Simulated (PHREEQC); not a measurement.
Model water analysis in mg/kgw, 24 °C, pH 5.55: Na 1230; K 77.7; Ca 298; Mg 189; Cl 2200; S(6) as SO4 1230; Alkalinity as HCO3 11.3; Ba 2.75.

Valence states are taken as typed.

All values are PHREEQC results (Pitzer model, pitzer.dat), not measurements.

Problem. The ionic strength comes out as 0.115 mol/kgw. What activity coefficients do Ba+2, Cl-, SO4-2, Ca+2, Mg+2 get?

Solution. Ba+2 0.33, Cl- 0.76, SO4-2 0.26, Ca+2 0.31, Mg+2 0.34. Single-ion values are on the MacInnes scale.

This is a speciation only: nothing precipitates in the calculation. Saturation is exceeded, for instance for Barite; the values hold only as long as no solid forms. Complexes and solids missing from the database can't appear.
